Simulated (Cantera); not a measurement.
Input: 1 mol Si, 2.7 mol HBr, 0.16 mol N₂, held at 13.3 mbar.

These are equilibrium values from Cantera (NASA tables, ideal gas, pure condensed phases), not measurements of a reactor. Candidate condensed phases: Br₂, Si, Si₃N₄; 28 gas species. N₂ is the only nitrogen source here; it is nearly inert below about 1500 K, so the nitride shown seldom forms there in practice. Mutual solubility and eutectic melting of coexisting phases are not modelled. The tables' values for SiBr₃ are old estimates; treat these amounts as uncertain. Rates play no part. All values below are at 1023 K.

Base state: H₂ 0.605, SiBr₄ 0.288, HBr 0.0805, SiBr₂ 0.0123, SiHBr₃ 0.0106, SiBr₃ 0.00413, SiH₂Br₂ 0.000186 (mole fractions); condensed: Si(s) + Si₃N₄(s).

Problem. What changes in the equilibrium state with this change: N₂ from 0.16 to 15 mol?

Solution. 
| species | before | after |
|---|---|---|
| N₂ | 3.36e-9 | 0.849 |
| HBr | 0.0805 | 0.129 |
| H₂ | 0.605 | 0.0151 |
| SiBr₄ | 0.288 | 0.00752 |
| SiBr₂ | 0.0123 | 3.14e-6 |
| SiHBr₃ | 0.0106 | 4.35e-6 |
| SiH₂Br₂ | 0.000186 | 1.19e-9 |
| SiBr₃ | 0.00413 | 1.07e-5 |
| Br | 5.21e-6 | 5.27e-5 |
| Si(s), mol | 0.106 | 0 |
| Si₃N₄(s), mol | 0.0800 | 0.291 |
